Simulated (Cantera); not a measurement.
Source: NASA polynomial tables (part measured, part estimated), evaluated in Cantera. Values are per mole of reaction as written; species without (g) are pure solids or liquids, kept so even where they would boil at 1 bar.

Cr + H2(g) + NO2(g) = CrN + 2 OH(g), with ΔH° = -72.8 kJ and ΔS° = 10.4 J/K at 300 K.

How far is the shortcut ΔG° ≈ ΔH°(300 K) − T·ΔS°(300 K) from the full temperature-dependent value at 400, 550, 700, 850, 1000, 1150, 1300, 1450, 1600 K?


```tsv
T (K)	shortcut (kJ)	full (kJ)	difference (kJ)	difference in log10 K
400	-76.9	-77.2	0.3	-0.04
550	-78.4	-79.8	1.3	-0.12
700	-80.0	-82.6	2.6	-0.20
850	-81.6	-85.7	4.1	-0.25
1000	-83.1	-88.7	5.6	-0.29
1150	-84.7	-91.8	7.1	-0.32
1300	-86.2	-94.8	8.6	-0.34
1450	-87.8	-97.7	9.9	-0.36
1600	-89.3	-100.5	11.2	-0.37
```
The shortcut ignores the heat-capacity change of the reaction.
